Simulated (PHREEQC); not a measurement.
A solution holds 16 mmol/kgw Pb(NO3)2, 21 mmol/kgw Na2SO4 and 4.8 mmol/kgw NaNO3, at 20 °C. Closed to the air; pH follows from the charge balance.

The numbers come from PHREEQC with the ion-association model, phreeqc.dat.

**Question.** Give the saturation index SI = log(IAP/K) of Anglesite (PbSO4), Pb(OH)2 (Pb(OH)2), before anything precipitates. Which could form?

**Answer.** Anglesite +2.93; Pb(OH)2 -0.62. Supersaturated: Anglesite. (pH 5.13.)

A positive SI says that a solid can form, not how fast.
